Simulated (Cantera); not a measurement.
Cantera run:

```python
import numpy as np
import cantera as ct

gas_names = """
    C CN CO CO2 C2 CCN CNC C2N2 C2O C3 C3O2 C4 C4N2 C5 N NCO NO NO2 NO3 N2 N2O O O2 O3 Si SiC SiC2 SiN
    SiO SiO2 Si2 Si2C Si2N Si3
""".split()
cond_names = """
    C(gr) Si(cr) Si(L) SiC(b) SiO2(Lqz) SiO2(hqz) SiO2(L) Si2N2O(s) Si3N4(a)
""".split()


# ... load() reads the species with a 1 bar reference pressure and builds the phases ...
atoms = {
    'SiC': {'Si': 1, 'C': 1},
    'CO2': {'C': 1, 'O': 2},
    'N2': {'N': 2},
}
top_T = {'C(gr)': 4500, 'SiC(b)': 3050, 'Si2N2O(s)': 2100, 'Si3N4(a)': 2400}  # K; cautious upper limits of use, not melting points


# ... equilibrate(T, P, feed) seeds the gas with the atoms and calls Mixture.equilibrate('TP', solver="vcs", rtol=1e-11, max_steps=5000) ...
results = []
T = 925  # K
P = 8900  # Pa
for m in [0.2, 0.26, 0.33, 0.42, 0.53, 0.68, 0.88, 1.1, 1.4, 1.8]:
    feed = {'SiC': 1, 'CO2': m, 'N2': 440}  # mol
    mix = equilibrate(T, P, feed)
    results.append((T, P, feed, dict(zip(mix.species_names, mix.species_moles))))

top = {s: max(r[3][s] / sum(r[3][g] for g in gas_names) for r in results) for s in gas_names}
cols = sorted((s for s in top if top[s] > 0.0001), key=lambda s: -top[s])[:9]
seen = [c for c in cond_names if any(r[3].get(c, 0) > 1e-12 for r in results)]
print("log10 of partial pressures in bar; condensed amounts in mol")
print(f"{'n(CO2)':>10s}" + "".join(f"{s[:9]:>10s}" for s in cols + seen))
for T, P, feed, n in results:
    ng = sum(n[g] for g in gas_names)
    print(f"{feed['CO2']:10.4g}" + "".join(f"{np.log10(max(n[s] / ng * P / 1e5, 1e-99)):10.3f}" for s in cols)
          + "".join(f"{n.get(c, 0):10.4g}" for c in seen))
```

It prints:

```
log10 of partial pressures in bar; condensed amounts in mol
    n(CO2)        N2        CO     C(gr) SiO2(hqz) Si2N2O(s)  Si3N4(a)
       0.2    -1.051   -11.542       1.2         0       0.4   0.06667
      0.26    -1.051    -5.393      1.24         0       0.5         0
      0.33    -1.051    -4.526     1.183  0.008625    0.4957         0
      0.42    -1.051    -4.526     1.273    0.1286    0.4357         0
      0.53    -1.051    -4.526     1.383    0.2753    0.3624         0
      0.68    -1.051    -4.526     1.533    0.4752    0.2624         0
      0.88    -1.051    -4.526     1.733    0.7419    0.1291         0
       1.1    -1.051    -4.393       1.9         1         0         0
       1.4    -1.051    -3.792       1.6         1         0         0
       1.8    -1.052    -3.492     1.202         1         0         0
```

Cantera equilibrium calculation (NASA polynomials, part measured and part estimated; ideal gas, pure solids and liquids). N2 is the only nitrogen source here; it is nearly inert below about 1500 K, so the nitride shown seldom forms there in practice.
